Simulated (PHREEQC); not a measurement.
Consider water at 35 °C with 0.021 mol/kgw NaHSO4, 0.029 mol/kgw NaH2PO4 and 0.0067 mol/kgw NaCl. Closed to the air; pH follows from the charge balance.

Computed with PHREEQC (ion-association model, wateq4f.dat).

Problem. Give the saturation index SI = log(IAP/K) of Halite (NaCl), Mirabilite (Na2SO4:10H2O), before anything precipitates. Which could form?

Solution. Halite -5.24; Mirabilite -4.29. All of them are undersaturated. (pH 2.33.)

H3PO4, which wateq4f.dat lacks, is added to it with the constant of phreeqc.dat.

A positive SI says that a solid can form, not how fast.
